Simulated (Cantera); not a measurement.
Charge: 1 mol Ti(NMe2)4, 4.7 mol NH3, 5.8 mol H2, held at 2075 K and 20.0 Pa.

Cantera equilibrium calculation (NASA polynomials, part measured and part estimated; ideal gas, pure solids and liquids). Candidate condensed phases: C, C6H6, C7H8, C8H18, Ti, TiC, TiN; 93 gas species. The feed counts by its element totals alone. TiC: taken at fixed stoichiometry. Equilibrium is a limit: real reactors are often held back by kinetics, nucleation or transport.

Base state: H2 0.701, H 0.158, N2 0.134, HCN 0.00601, C2H2 (acetylene) 0.000870, HNC 0.000389, CN 3.75e-5, Ti 1.54e-5 (mole fractions); condensed: C(graphite) + TiC(s).

Question: What changes in the equilibrium state with this change: pressure from 20.0 Pa to 0.280 bar?

Answer: 
```json
[
 {"species": "H2", "before": "0.701", "after": "0.842"},
 {"species": "N2", "before": "0.134", "after": "0.145"},
 {"species": "HCN", "before": "0.00601", "after": "0.00685"},
 {"species": "H", "before": "0.158", "after": "0.00462"},
 {"species": "Ti", "before": "1.54e-5", "after": "1.10e-8"},
 {"species": "CH4", "before": "3.44e-8", "after": "6.96e-5"},
 {"species": "CN", "before": "3.75e-5", "after": "1.04e-6"},
 {"species": "C(graphite), mol", "before": "6.74", "after": "6.72"},
 {"species": "TiC(s), mol", "before": "1.000", "after": "1.00"}
]
```

Question: What changes in the equilibrium state with this change: Ti(NMe2)4 replaced by Ti?

Answer: 
```
species             before    after
----------------  --------  -------
H2                   0.701    0.715
H                    0.158    0.159
N2                   0.134    0.118
Ti                 1.54e-5  0.00724
HCN                0.00601        0
C2H2 (acetylene)  0.000870        0
C(graphite), mol      6.74        0
TiC(s), mol          1.000        0
TiN(s), mol              0    0.883
```
TiN: taken at fixed stoichiometry.

Question: What changes in the equilibrium state with this change: temperature from 2075 K to 1550 K?

Answer: 
| species | before | after |
|---|---|---|
| H2 | 0.701 | 0.849 |
| N2 | 0.134 | 0.149 |
| H | 0.158 | 0.00205 |
| Ti | 1.54e-5 | <1e-9 |
| CN | 3.75e-5 | 7.68e-9 |
| C2H2 (acetylene) | 0.000870 | 1.36e-5 |
| HNC | 0.000389 | 1.04e-5 |
| HCN | 0.00601 | 0.000528 |
| C(graphite), mol | 6.74 | 6.98 |
| TiC(s), mol | 1.000 | 1.00 |
